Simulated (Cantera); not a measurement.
Feed: 1 mol CCl4, 0.22 mol HCl, held at 2400 K and 0.133 bar.

Method: chemical equilibrium by Gibbs-energy minimisation in Cantera with the NASA 1993 tables (ideal gas, pure condensed phases). Candidate condensed phases: C, C6H6, C7H8, C8H18; 91 gas species. Kinetics and transport are ignored.

Question: What is the equilibrium state?

Answer: 
- x(Cl): 0.930
- x(HCl): 0.0529
- x(Cl2): 0.0165
- x(C2Cl2): 8.95e-5
- x(H): 7.70e-5
- x(CCl2): 1.10e-5
- x(C2HCl): 3.57e-6
- x(H2): 3.12e-6
- x(CCl): 1.68e-6
- n(C(graphite)): 0.999 mol
- gas amount: 4.152 mol
